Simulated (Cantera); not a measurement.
Dilute partial oxidation

An isothermal, constant-pressure homogeneous reactor starts with 0.198 % C2H4, 0.723 % O2, 99.1 % N2, equivalence ratio 0.82, at 1400 K and 750 Torr.

Detailed kinetics in Cantera: GRI-Mech 3.0 (53 species, 325 reactions). GRI-Mech 3.0 was tuned for natural gas; its chemistry of ethylene as a main component is partial and can be far from experiment.

| t (s) | x C2H4 | x O2 | x HCN | x H | x CO |
|---|---|---|---|---|---|
| 1.00e-6 | 0.00198 | 0.00723 | <1e-12 | 3.22e-12 | <1e-12 |
| 4.91e-6 | 0.00198 | 0.00723 | <1e-12 | 2.08e-11 | 1.86e-12 |
| 2.41e-5 | 0.00198 | 0.00723 | <1e-12 | 1.35e-10 | 4.34e-11 |
| 0.000118 | 0.00198 | 0.00723 | <1e-12 | 2.92e-9 | 2.75e-9 |
| 0.000581 | 0.00127 | 0.00660 | 7.24e-8 | 0.000178 | 0.000530 |
| 0.00285 | <1e-12 | 0.00211 | 1.30e-9 | 0.000613 | 0.00150 |
| 0.0140 | <1e-12 | 0.00143 | <1e-12 | 5.73e-5 | 0.000268 |
| 0.0688 | <1e-12 | 0.00129 | <1e-12 | 1.68e-6 | 2.55e-5 |
| 0.338 | <1e-12 | 0.00128 | <1e-12 | 4.37e-8 | 1.76e-6 |
| 1.66 | <1e-12 | 0.00129 | <1e-12 | 2.69e-9 | 2.17e-7 |
| 8.15 | <1e-12 | 0.00129 | <1e-12 | 1.11e-9 | 1.10e-7 |
| 40.0 | <1e-12 | 0.00129 | <1e-12 | 1.10e-9 | 1.09e-7 |
x: mole fraction; the columns are a selection and need not sum to one.

Equilibrium at this temperature and pressure: C2H4 <1e-12, O2 0.00126, HCN <1e-12, H 1.10e-9, CO 1.10e-7 (gas phase only).
